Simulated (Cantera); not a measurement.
What does this Cantera script print?

```python
import numpy as np
import cantera as ct

gas = ct.Solution("gri30.yaml")
gas.TPX = 723, 1000000, {'C2H4': 1, 'O2': 5.45, 'N2': 54.5}
inlet = ct.Reservoir(gas, clone=True)
gas.equilibrate("HP")  # start burning
reactor = ct.IdealGasConstPressureReactor(gas, energy="on", clone=False)
exhaust = ct.Reservoir(gas, clone=True)
tau = [0.036, 0.018, 0.0092, 0.0047, 0.0023, 0.0012, 0.0006, 0.0003, 0.00015, 7.7e-05, 3.9e-05, 2e-05][0]
for a, b in ((inlet, reactor), (reactor, exhaust)):
    ct.MassFlowController(a, b, mdot=lambda t: reactor.mass / tau)
net = ct.ReactorNet([reactor])
show = ['C2H4', 'O2', 'HO2', 'H', 'NO', 'CH2O']

rows = []
print(f"{'tau/s':>10s}{'T/K':>9s}" + "".join(f"{s:>11s}" for s in show))
for tau in [0.036, 0.018, 0.0092, 0.0047, 0.0023, 0.0012, 0.0006, 0.0003, 0.00015, 7.7e-05, 3.9e-05, 2e-05]:
    net.initial_time = 0.0
    net.advance(30 * tau)
    before = gas.X
    net.advance(40 * tau)
    drift = np.max(np.abs(gas.X - before) / (gas.X + 1e-9))
    rows.append([gas.T, *gas[show].X, drift])
    print(f"{tau:10.3e}{gas.T:9.1f}" + "".join(f"{x:11.3e}" for x in gas[show].X))
```

Output:

```
     tau/s      T/K       C2H4         O2        HO2          H         NO       CH2O
 3.600e-02   1346.6  6.066e-05  4.117e-02  1.406e-05  5.114e-07  2.985e-07  4.828e-06
 1.800e-02   1333.7  1.068e-04  4.198e-02  2.308e-05  9.324e-07  1.775e-07  9.925e-06
 9.200e-03   1308.3  2.107e-04  4.360e-02  3.730e-05  1.544e-06  6.592e-08  2.193e-05
 4.700e-03   1230.4  7.756e-04  4.871e-02  6.738e-05  1.827e-06  4.061e-09  7.436e-05
 2.300e-03    723.0  1.641e-02  8.942e-02 -3.592e-18 -3.776e-25 -6.684e-27 -2.361e-17
 1.200e-03    723.0  1.641e-02  8.942e-02 -3.055e-21  5.783e-28 -5.365e-30 -1.903e-20
 6.000e-04    723.0  1.641e-02  8.942e-02 -9.425e-23  8.354e-28 -2.499e-31 -8.677e-22
 3.000e-04    723.0  1.641e-02  8.942e-02  1.770e-23  8.272e-28 -1.436e-32 -4.101e-23
 1.500e-04    723.0  1.641e-02  8.942e-02  1.210e-23  8.135e-28 -9.074e-34  1.570e-24
 7.700e-05    723.0  1.641e-02  8.942e-02  6.161e-24  8.013e-28 -5.732e-35  2.124e-24
 3.900e-05    723.0  1.641e-02  8.942e-02  2.973e-24  7.865e-28 -3.621e-36  1.092e-24
 2.000e-05    723.0  1.641e-02  8.942e-02  1.408e-24  7.667e-28 -2.289e-37  5.132e-25
```

Detailed kinetics in Cantera: GRI-Mech 3.0 (53 species, 325 reactions). GRI-Mech 3.0 was tuned for natural gas; its chemistry of ethylene as a main component is partial and can be far from experiment.
